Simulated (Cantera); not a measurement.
Input (Python, Cantera) and output of one run.

```python
import numpy as np
import cantera as ct

gas_names = """
    H HNO HNO2 HNO3 HO2 H2 H2O H2O2 N NH NH2 NH3 NH2OH NO NO2 NO3 N2 N2H2 N2H4 N2O O OH O2 O3 Si SiH
    SiH2 SiH3 SiH4 SiN SiO SiO2 Si2 Si2N Si3
""".split()
cond_names = """
    H2O(s) H2O(L) Si(cr) Si(L) SiO2(Lqz) SiO2(hqz) SiO2(L) Si2N2O(s) Si3N4(a)
""".split()


def load(file, names, dense=False):
    # The tables refer to 1 bar. Condensed volumes are neglected.
    table = {s.name: s for s in ct.Species.list_from_file(file)}
    out = []
    for n in names:
        d = dict(table[n].input_data)
        d["thermo"] = dict(d["thermo"], **{"reference-pressure": 1e5})
        if dense:
            d["equation-of-state"] = {"model": "constant-volume", "density": "1e6 g/cm^3"}
        out.append(ct.Species.from_dict(d))
    return out


gas = ct.Solution(thermo="ideal-gas", species=load("nasa_gas.yaml", gas_names))
cond = {s.name: ct.Solution(thermo="fixed-stoichiometry", species=[s], name=s.name)
        for s in load("nasa_condensed.yaml", cond_names, dense=True)}
atoms = {
    'SiO2': {'Si': 1, 'O': 2},
    'H2': {'H': 2},
    'N2': {'N': 2},
}
top_T = {'Si2N2O(s)': 2100, 'Si3N4(a)': 2400}  # K; cautious upper limits of use, not melting points


def equilibrate(T, P, feed):
    n = {}
    for name, mol in feed.items():
        for a, k in atoms[name].items():
            n[a] = n.get(a, 0.0) + k * mol
    gas.TPX = T, P, n
    mass = sum(n.values()) * gas.mean_molecular_weight
    gas.equilibrate("TP")
    valid = [c for c in cond.values() if c.min_temp <= T <= top_T.get(c.name, c.max_temp)]
    mix = ct.Mixture([(gas, mass / gas.mean_molecular_weight)] + [(c, 0.0) for c in valid])
    mix.T, mix.P = T, P
    mix.equilibrate("TP", solver="vcs", rtol=1e-11, max_steps=5000)
    return mix


results = []
P = 10000  # Pa
for T in [998, 1073, 1148, 1223, 1298, 1373, 1448, 1523, 1598, 1673, 1748, 1823, 1898, 1973]:
    for m in [0.91, 2, 4.3, 9.2, 20, 43, 93]:
        feed = {'SiO2': 1, 'H2': 180, 'N2': m}  # mol
        mix = equilibrate(T, P, feed)
        results.append((T, P, feed, dict(zip(mix.species_names, mix.species_moles))))

for T, P, feed, n in results:
    print(f"{T:7g} {feed['N2']:10.4g}  " + (" + ".join(c for c in cond_names if n.get(c, 0) > 1e-12) or "gas only"))
```

It prints:

```
    998       0.91  SiO2(hqz) + Si2N2O(s)
    998          2  SiO2(hqz) + Si2N2O(s)
    998        4.3  SiO2(hqz) + Si2N2O(s)
    998        9.2  SiO2(hqz) + Si2N2O(s)
    998         20  SiO2(hqz) + Si2N2O(s)
    998         43  SiO2(hqz) + Si2N2O(s)
    998         93  SiO2(hqz) + Si2N2O(s)
   1073       0.91  SiO2(hqz) + Si2N2O(s)
   1073          2  SiO2(hqz) + Si2N2O(s)
   1073        4.3  SiO2(hqz) + Si2N2O(s)
   1073        9.2  SiO2(hqz) + Si2N2O(s)
   1073         20  SiO2(hqz) + Si2N2O(s)
   1073         43  SiO2(hqz) + Si2N2O(s)
   1073         93  SiO2(hqz) + Si2N2O(s)
   1148       0.91  SiO2(hqz) + Si2N2O(s)
   1148          2  SiO2(hqz) + Si2N2O(s)
   1148        4.3  SiO2(hqz) + Si2N2O(s)
   1148        9.2  SiO2(hqz) + Si2N2O(s)
   1148         20  SiO2(hqz) + Si2N2O(s)
   1148         43  SiO2(hqz) + Si2N2O(s)
   1148         93  SiO2(hqz) + Si2N2O(s)
   1223       0.91  SiO2(hqz) + Si2N2O(s)
   1223          2  SiO2(hqz) + Si2N2O(s)
   1223        4.3  SiO2(hqz) + Si2N2O(s)
   1223        9.2  SiO2(hqz) + Si2N2O(s)
   1223         20  SiO2(hqz) + Si2N2O(s)
   1223         43  SiO2(hqz) + Si2N2O(s)
   1223         93  SiO2(hqz) + Si2N2O(s)
   1298       0.91  SiO2(hqz) + Si2N2O(s)
   1298          2  SiO2(hqz) + Si2N2O(s)
   1298        4.3  SiO2(hqz) + Si2N2O(s)
   1298        9.2  SiO2(hqz) + Si2N2O(s)
   1298         20  SiO2(hqz) + Si2N2O(s)
   1298         43  SiO2(hqz) + Si2N2O(s)
   1298         93  SiO2(hqz) + Si2N2O(s)
   1373       0.91  SiO2(hqz) + Si2N2O(s)
   1373          2  SiO2(hqz) + Si2N2O(s)
   1373        4.3  SiO2(hqz) + Si2N2O(s)
   1373        9.2  SiO2(hqz) + Si2N2O(s)
   1373         20  SiO2(hqz) + Si2N2O(s)
   1373         43  SiO2(hqz) + Si2N2O(s)
   1373         93  SiO2(hqz) + Si2N2O(s)
   1448       0.91  SiO2(hqz)
   1448          2  SiO2(hqz) + Si2N2O(s)
   1448        4.3  SiO2(hqz) + Si2N2O(s)
   1448        9.2  SiO2(hqz) + Si2N2O(s)
   1448         20  SiO2(hqz) + Si2N2O(s)
   1448         43  SiO2(hqz) + Si2N2O(s)
   1448         93  SiO2(hqz) + Si2N2O(s)
   1523       0.91  SiO2(hqz)
   1523          2  SiO2(hqz)
   1523        4.3  SiO2(hqz)
   1523        9.2  SiO2(hqz)
   1523         20  SiO2(hqz)
   1523         43  SiO2(hqz) + Si2N2O(s)
   1523         93  SiO2(hqz) + Si2N2O(s)
   1598       0.91  SiO2(hqz)
   1598          2  SiO2(hqz)
   1598        4.3  SiO2(hqz)
   1598        9.2  SiO2(hqz)
   1598         20  SiO2(hqz)
   1598         43  SiO2(hqz)
   1598         93  SiO2(hqz)
   1673       0.91  SiO2(hqz)
   1673          2  SiO2(hqz)
   1673        4.3  SiO2(hqz)
   1673        9.2  SiO2(hqz)
   1673         20  SiO2(hqz)
   1673         43  SiO2(hqz)
   1673         93  SiO2(hqz)
   1748       0.91  SiO2(L)
   1748          2  SiO2(L)
   1748        4.3  SiO2(L)
   1748        9.2  SiO2(L)
   1748         20  SiO2(L)
   1748         43  SiO2(L)
   1748         93  SiO2(L)
   1823       0.91  gas only
   1823          2  gas only
   1823        4.3  gas only
   1823        9.2  gas only
   1823         20  gas only
   1823         43  gas only
   1823         93  gas only
   1898       0.91  gas only
   1898          2  gas only
   1898        4.3  gas only
   1898        9.2  gas only
   1898         20  gas only
   1898         43  gas only
   1898         93  gas only
   1973       0.91  gas only
   1973          2  gas only
   1973        4.3  gas only
   1973        9.2  gas only
   1973         20  gas only
   1973         43  gas only
   1973         93  gas only
```

These are equilibrium values from Cantera (NASA tables, ideal gas, pure condensed phases), not measurements of a reactor. N2 is the only nitrogen source here; it is nearly inert below about 1500 K, so the nitride shown seldom forms there in practice. Mutual solubility and eutectic melting of coexisting phases are not modelled. The tables hold silica as quartz up to 1696 K and as liquid above; real silica turns to tridymite and cristobalite and melts near 1996 K.
